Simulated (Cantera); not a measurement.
Feed: 1 mol Cu, 3.9 mol NH₃, 16 mol CO, equilibrated at 1002 °C and 1.00 bar.

Cantera equilibrium calculation (NASA polynomials, part measured and part estimated; ideal gas, pure solids and liquids). Candidate condensed phases: C, C₆H₆, C₇H₈, C₈H₁₈, Cu, CuO, Cu(OH)₂, Cu₂O, H₂O; 139 gas species. Kinetics and transport are ignored.

Base state: CO 0.668, H₂ 0.244, N₂ 0.0824, CO₂ 0.00313, H₂O 0.00190, CH₄ 0.000552, HCN 2.31e-5 (mole fractions); condensed: C(graphite) + Cu(s).

Question: What changes in the equilibrium state with this change: temperature from 1002 °C to 525 °C?

Answer: 
```csv
species,before,after
CO₂,0.00313,0.419
H₂O,0.00190,0.216
H₂,0.244,0.139
CO,0.668,0.0631
CH₄,0.000552,0.0268
N₂,0.0824,0.136
HCN,2.31e-5,1.23e-8
NH₃,4.76e-6,5.83e-5
"C(graphite), mol",0.105,8.71
"Cu(s), mol",1.000,1.00
```
